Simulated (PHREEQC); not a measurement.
PHREEQC input (ion-association model, wateq4f.dat):

```
SOLUTION 1
  temp 25
  units mol/kgw
  pH 7 charge
  B 5.7e-05
  Na 0.00015
  Cl 2.2e-05
  Li 2.2e-05
END
```

Output:

```
Initial solution 1.

-----------------------------Solution composition------------------------------

	Elements           Molality       Moles

	B                 5.700e-05   5.700e-05
	Cl                2.200e-05   2.200e-05
	Li                2.200e-05   2.200e-05
	Na                1.500e-04   1.500e-04

----------------------------Description of solution----------------------------

                                       pH  =   9.999      Charge balance
                                       pe  =   4.000
                        Activity of water  =   1.000
                 Ionic strength (mol/kgw)  =   1.720e-04
                       Mass of water (kg)  =   1.000e+00
                 Total alkalinity (eq/kg)  =   1.500e-04
                       Temperature (°C)  =  25.00
                  Electrical balance (eq)  =  -2.272e-14
 Percent error, 100*(Cat-|An|)/(Cat+|An|)  =  -0.00
                               Iterations  =   6
                                  Total H  = 1.110127e+02
                                  Total O  = 5.550649e+01

----------------------------Distribution of species----------------------------

                                               Log       Log       Log    mole V
   Species          Molality    Activity  Molality  Activity     Gamma  cm³/mol

   OH-             1.014e-04   9.982e-05    -3.994    -4.001    -0.007     (0)
   H+              1.018e-10   1.003e-10    -9.992    -9.999    -0.006      0.00
   H2O             5.551e+01   1.000e+00     1.744    -0.000     0.000     18.07
B             5.700e-05
   H2BO3-          4.865e-05   4.791e-05    -4.313    -4.320    -0.007     (0)
   H3BO3           8.350e-06   8.350e-06    -5.078    -5.078     0.000     (0)
Cl            2.200e-05
   Cl-             2.200e-05   2.167e-05    -4.658    -4.664    -0.007     (0)
H(0)          1.424e-31
   H2              7.119e-32   7.120e-32   -31.148   -31.148     0.000     (0)
Li            2.200e-05
   Li+             2.200e-05   2.167e-05    -4.658    -4.664    -0.007     (0)
Na            1.500e-04
   Na+             1.500e-04   1.478e-04    -3.824    -3.830    -0.007     (0)
O(0)          1.645e-30
   O2              8.223e-31   8.224e-31   -30.085   -30.085     0.000     (0)

------------------------------Saturation indices-------------------------------

  Phase               SI** log IAP   log K(298 K,   1 atm)

  H2(g)           -28.00    -31.15   -3.15  H2
  H2O(g)           -1.51     -0.00    1.51  H2O
  Halite          -10.08     -8.49    1.58  NaCl
  O2(g)           -27.19    -30.08   -2.89  O2

**For a gas, SI = log10(fugacity). Fugacity = pressure * phi / 1 atm.
  For ideal gases, phi = 1.
```

No solid was allowed to form. Species that the database lacks are ignored. Rows of some solids may be left out of the saturation table. The pe isn't typed and stays at its default of 4, so the indices of metals, sulfur and redox gases mean little.
